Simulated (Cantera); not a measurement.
**Stirred combustor or abatement burner**

A perfectly stirred reactor is fed with 3.48 % C2H6, 20.3 % O2, 76.2 % N2, equivalence ratio 0.60, at 0.424 atm; it is adiabatic with a 500 K inlet, and is followed from long to short residence time, starting on the burning branch (τ in s: 0.15, 0.072, 0.034, 0.016, 0.0074, 0.0035, 0.0016, 0.00077, 0.00036, 0.00017, 8e-05, 3.8e-05).

Cantera simulation using GRI-Mech 3.0 (53 species, 325 reactions); the numbers are that mechanism's predictions, not measurements.

```
τ (s)    T (K)    x C2H6    x O2    x NO2   x H2O2    x HCN     x NO
-------  -----  --------  ------  -------  -------  -------  -------
0.15      1836   9.54e-7  0.0794  3.38e-8  5.13e-8  5.04e-9  5.48e-5
0.072     1826   1.59e-6  0.0795  2.17e-8  6.70e-8  5.34e-9  4.06e-5
0.034     1813   2.67e-6  0.0796  1.34e-8  8.81e-8  6.13e-9  2.92e-5
0.016     1794   4.53e-6  0.0799  8.20e-9  1.16e-7  8.09e-9  2.10e-5
0.0074    1767   7.90e-6  0.0803  5.18e-9  1.53e-7  1.23e-8  1.55e-5
0.0035    1734   1.40e-5  0.0811  3.50e-9  2.03e-7  2.01e-8  1.18e-5
0.0016    1691   2.71e-5  0.0826  2.39e-9  2.75e-7  3.46e-8  8.78e-6
0.00077   1639   5.57e-5  0.0852  1.62e-9  3.70e-7  5.92e-8  5.93e-6
0.00036   1566  0.000155  0.0912  1.02e-9  5.25e-7  1.16e-7  2.83e-6
0.00017    500    0.0348   0.203   <1e-12   <1e-12   <1e-12   <1e-12
8.0e-5     500    0.0348   0.203   <1e-12   <1e-12   <1e-12   <1e-12
3.8e-5     500    0.0348   0.203   <1e-12   <1e-12   <1e-12   <1e-12
```
x: mole fraction; the columns are a selection and need not sum to one.
